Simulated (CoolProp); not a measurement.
The fluid at 298.15 K and 0.421 MPa is throttled through a valve to 0.103 MPa with no heat exchange. The same conditions are run with several fluids, on thermodynamics alone (safety and materials aside).

Values from CoolProp's reference Helmholtz-energy equation of state of each fluid (R114: Platzer 1990; R141b: Lemmon 2006; 1-butene: Lemmon 2005; cyclohexane: Zhou 2014; R11: Jacobsen 1992). The equations of Platzer and Polt are older, rougher fits.

| fluid | temperature change (K) | final phase | final density (kg/m³) |
|---|---|---|---|
| R114 | -21.0 | two-phase, vapour fraction 0.151 | 51.0 |
| R141b | +0.1 | liquid | 1230 |
| 1-butene | -30.9 | two-phase, vapour fraction 0.177 | 15.1 |
| cyclohexane | +0.1 | liquid | 774 |
| R11 | -0.8 | two-phase, vapour fraction 0.005 | 688 |
